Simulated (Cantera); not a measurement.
Source: NASA polynomial tables (part measured, part estimated), evaluated in Cantera. Values are per mole of reaction as written; species without (g) are pure solids or liquids, kept so even where they would boil at 1 bar.

3 H₂O₂(g) + 2 CrN → 2 NH₃(g) + 2 Cr + 2 O₃(g), with ΔH° = 835.2 kJ and ΔS° = 132.6 J/K at 300 K.

Problem. How far is the shortcut ΔG° ≈ ΔH°(300 K) − T·ΔS°(300 K) from the full temperature-dependent value at 1000, 1025, 1050, 1075, 1100, 1125, 1150 K?

Solution. 
| T (K) | shortcut (kJ) | full (kJ) | difference (kJ) | difference in log10 K |
|---|---|---|---|---|
| 1000 | 702.6 | 712.7 | -10.1 | 0.53 |
| 1025 | 699.3 | 709.9 | -10.6 | 0.54 |
| 1050 | 696.0 | 707.1 | -11.1 | 0.55 |
| 1075 | 692.6 | 704.2 | -11.6 | 0.56 |
| 1100 | 689.3 | 701.4 | -12.1 | 0.58 |
| 1125 | 686.0 | 698.7 | -12.6 | 0.59 |
| 1150 | 682.7 | 695.9 | -13.2 | 0.60 |
The shortcut ignores the heat-capacity change of the reaction.
